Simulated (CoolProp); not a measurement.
A single-stage vapour-compression cycle with the fluid: evaporating at 260.15 K (dew point), condensing at 311.15 K (bubble point), superheat 5 K, subcooling 0 K, compressor efficiency 0.9, no pressure losses. The same conditions are run with several fluids, on thermodynamics alone (safety and materials aside).

Values from CoolProp's reference Helmholtz-energy equation of state of each fluid (R134a: Tillner-Roth 1994; R1234ze(E): Thol 2016; R236FA: Pan 2012; n-perfluoropentane: Gao 2022; chloromethane (R40): Thol 2014; R11: Jacobsen 1992).

| fluid | cooling COP | pressure ratio | discharge temperature (K) | refrigerating effect (kJ/kg) | volumetric capacity (kJ/m³) |
|---|---|---|---|---|---|
| R134a | 3.53 | 5.41 | … | 142 | … |
| R1234ze(E) | 3.50 | 5.56 | 318.0 | 127 | 901 |
| R236FA | 3.47 | 6.72 | 311.2 | 107 | 464 |
| n-perfluoropentane | … | 8.80 | 311.1 | … | 111 |
| chloromethane (R40) | 3.77 | 5.19 | 379.3 | 339 | 1300 |
| R11 | 3.93 | 7.35 | … | 153 | 214 |

Problem. Complete the blanks.

Solution. 
- R134a, discharge temperature (K): 326.5
- R134a, volumetric capacity (kJ/m³): 1240
- n-perfluoropentane, cooling COP: 3.01
- n-perfluoropentane, refrigerating effect (kJ/kg): 53.6
- R11, discharge temperature (K): 335.9

The compression ends wet for: R236FA; n-perfluoropentane.
